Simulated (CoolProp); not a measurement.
The fluid at 293.15 K and 9.78 MPa is throttled through a valve to 2.02 MPa with no heat exchange. The same conditions are run with several fluids, on thermodynamics alone (safety and materials aside).

Model: reference Helmholtz-energy equation of state of each fluid (hydrogen chloride: Thol 2018; methanol: de Reuck 1993; R1123: Akasaka 2020; ethane: Bücker 2006; R113: Marx 1992), in CoolProp.

**Question.** Rank hydrogen chloride, methanol, R1123, ethane, R113 by temperature change (K), highest first.

**Answer.** R113 (+3.1), methanol (+2.6), R1123 (-1.5), ethane (-26.7), hydrogen chloride (-29.2)

```
fluid                                   final phase  final density (kg/m³)
-----------------  --------------------------------  ---------------------
hydrogen chloride  two-phase, vapour fraction 0.169                    208
methanol                                     liquid                    790
R1123                                        liquid                   1040
ethane             two-phase, vapour fraction 0.240                    123
R113                                         liquid                   1570
```
